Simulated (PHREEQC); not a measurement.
Part of a PHREEQC output (ion-association model, phreeqc.dat) (species under 1e-09 mol/kgw left out):

```
Initial solution 1.

-----------------------------Solution composition------------------------------

	Elements           Molality       Moles

	Al                3.100e-04   3.100e-04
	C(4)              2.600e-03   2.600e-03
	K                 5.100e-03   5.100e-03
	Na                5.510e-03   5.510e-03

----------------------------Description of solution----------------------------

                                       pH  =  11.658      Charge balance
                                       pe  =   4.000
    Specific Conductance (µS/cm,  25°C)  = 1838
                        Density (g/cm³)  =   0.99763
                               Volume (L)  =   1.00297
                        Activity of water  =   1.000
                 Ionic strength (mol/kgw)  =   1.283e-02
                       Mass of water (kg)  =   1.000e+00
                 Total alkalinity (eq/kg)  =   1.154e-02
                       Total CO2 (mol/kg)  =   2.600e-03
                       Temperature (°C)  =  25.00
                  Electrical balance (eq)  =  -6.258e-13
 Percent error, 100*(Cat-|An|)/(Cat+|An|)  =  -0.00
                               Iterations  =  11
                                  Total H  = 1.110189e+02
                                  Total O  = 5.552044e+01

----------------------------Distribution of species----------------------------

                                               Log       Log       Log    mole V
   Species          Molality    Activity  Molality  Activity     Gamma  cm³/mol

   OH-             5.180e-03   4.605e-03    -2.286    -2.337    -0.051     -4.02
   H2O             5.551e+01   9.997e-01     1.744    -0.000     0.000     18.07
Al            3.100e-04
   Al(OH)4-        3.100e-04   2.766e-04    -3.509    -3.558    -0.049     (0)
C(4)          2.600e-03
   CO3-2           2.368e-03   1.521e-03    -2.626    -2.818    -0.192     -4.96
   NaCO3-          1.520e-04   1.355e-04    -3.818    -3.868    -0.050     -0.90
   HCO3-           7.960e-05   7.125e-05    -4.099    -4.147    -0.048     24.79
   NaHCO3          1.912e-07   1.917e-07    -6.719    -6.717     0.001      1.80
K             5.100e-03
   K+              5.100e-03   4.536e-03    -2.292    -2.343    -0.051      9.08
Na            5.510e-03
   Na+             5.358e-03   4.785e-03    -2.271    -2.320    -0.049     -1.36
   NaCO3-          1.520e-04   1.355e-04    -3.818    -3.868    -0.050     -0.90
   NaHCO3          1.912e-07   1.917e-07    -6.719    -6.717     0.001      1.80

------------------------------Saturation indices-------------------------------

  Phase               SI** log IAP   log K(298 K,   1 atm)

  Al(OH)3(a)       -3.35      7.45   10.80  Al(OH)3
  CO2(g)           -7.99     -9.45   -1.47  CO2
  Gibbsite         -0.66      7.45    8.11  Al(OH)3
  H2(g)           -31.37    -34.47   -3.10  H2
  H2O(g)           -1.50     -0.00    1.50  H2O
  O2(g)           -20.56    -23.45   -2.89  O2

**For a gas, SI = log10(fugacity). Fugacity = pressure * phi / 1 atm.
  For ideal gases, phi = 1.
```

Problem. What share of the Na does its main species hold, and what mean charge does dissolved Na carry?

Solution. Na+ holds 97 % of the Na; over all its species the charge per Na is 0.94.

This is a speciation only: nothing precipitates in the calculation. Complexes and solids missing from the database can't appear. Rows of some solids may be left out of the saturation table. The pe isn't typed and stays at its default of 4, so the indices of metals, sulfur and redox gases mean little.
